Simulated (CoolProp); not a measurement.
The fluid at 298.15 K and 6.02 MPa flows at 5.4 m/s in a round tube of 4.6 mm bore and 1.5 µm roughness, fully developed (64/Re and Nu = 3.66 if laminar; Colebrook and Gnielinski if turbulent). The same conditions are run with several fluids, on thermodynamics alone (safety and materials aside).

Values from CoolProp's reference Helmholtz-energy equation of state of each fluid (R142b: Lemmon 2006; isobutane: Bücker 2006; ammonia: Gao 2020; n-decane: Lemmon 2006; n-dodecane: Lemmon 2004).

Problem. Rank R142b, isobutane, ammonia, n-decane, n-dodecane by Reynolds number, highest first.

Solution. R142b (113000), ammonia (111000), isobutane (84300), n-decane (20000), n-dodecane (12700)

```csv
fluid,Darcy friction factor,pressure drop (Pa/m),heat-transfer coefficient (W/(m² K)),mass flow (kg/h)
R142b,0.0192,68900,9920,365
isobutane,0.0201,35800,8840,181
ammonia,0.0193,37100,33100,196
n-decane,0.0266,61600,5750,236
n-dodecane,0.0296,70300,4640,242
```

Transport values come from each fluid's own correlations; those of R142b are estimates that may be off by 10 % or more.
